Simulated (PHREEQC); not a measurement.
PHREEQC input (ion-association model, phreeqc.dat):

```
SOLUTION 1
  temp 51
  units mmol/kgw
  pH 7 charge
  K 1.4
  Cl 1.128
  Sr 0.47
  Mg 0.094
END
```

Output:

```
Initial solution 1.

-----------------------------Solution composition------------------------------

	Elements           Molality       Moles

	Cl                1.128e-03   1.128e-03
	K                 1.400e-03   1.400e-03
	Mg                9.400e-05   9.400e-05
	Sr                4.700e-04   4.700e-04

----------------------------Description of solution----------------------------

                                       pH  =  10.344      Charge balance
                                       pe  =   4.000
    Specific Conductance (µS/cm,  51°C)  = 822
                        Density (g/cm³)  =   0.98772
                               Volume (L)  =   1.01260
                        Activity of water  =   1.000
                 Ionic strength (mol/kgw)  =   3.022e-03
                       Mass of water (kg)  =   1.000e+00
                 Total alkalinity (eq/kg)  =   1.400e-03
                       Temperature (°C)  =  51.00
                  Electrical balance (eq)  =  -7.459e-16
 Percent error, 100*(Cat-|An|)/(Cat+|An|)  =  -0.00
                               Iterations  =   9
                                  Total H  = 1.110138e+02
                                  Total O  = 5.550762e+01

----------------------------Distribution of species----------------------------

                                               Log       Log       Log    mole V
   Species          Molality    Activity  Molality  Activity     Gamma  cm³/mol

   OH-             1.365e-03   1.281e-03    -2.865    -2.892    -0.028     -3.78
   H+              4.806e-11   4.534e-11   -10.318   -10.344    -0.025      0.00
   H2O             5.551e+01   9.999e-01     1.744    -0.000     0.000     18.24
Cl            1.128e-03
   Cl-             1.128e-03   1.059e-03    -2.948    -2.975    -0.028     18.25
H(0)          2.292e-32
   H2              1.146e-32   1.147e-32   -31.941   -31.940     0.000     28.59
K             1.400e-03
   K+              1.400e-03   1.314e-03    -2.854    -2.882    -0.028      9.62
Mg            9.400e-05
   Mg+2            5.960e-05   4.665e-05    -4.225    -4.331    -0.106    -22.72
   MgOH+           3.440e-05   3.237e-05    -4.463    -4.490    -0.026     (0)
O(0)          3.307e-21
   O2              1.653e-21   1.655e-21   -20.782   -20.781     0.000     31.97
Sr            4.700e-04
   Sr+2            4.696e-04   3.669e-04    -3.328    -3.435    -0.107    -18.30
   SrOH+           4.417e-07   4.150e-07    -6.355    -6.382    -0.027     (0)

------------------------------Saturation indices-------------------------------

  Phase               SI** log IAP   log K(324 K,   1 atm)

  H2(g)           -28.80    -31.94   -3.14  H2
  H2O(g)           -0.89     -0.00    0.89  H2O
  O2(g)           -17.75    -20.78   -3.03  O2
  Sylvite          -6.88     -5.86    1.02  KCl

**For a gas, SI = log10(fugacity). Fugacity = pressure * phi / 1 atm.
  For ideal gases, phi = 1.
```

Precipitation was switched off in this run. Away from 25 °C the constants follow the database's enthalpies or fits; those with neither stay at their 25 °C values. Rows of some solids may be left out of the saturation table. The pe isn't typed and stays at its default of 4, so the indices of metals, sulfur and redox gases mean little. Solids whose constants lack an enthalpy keep their 25 °C log K in the table.
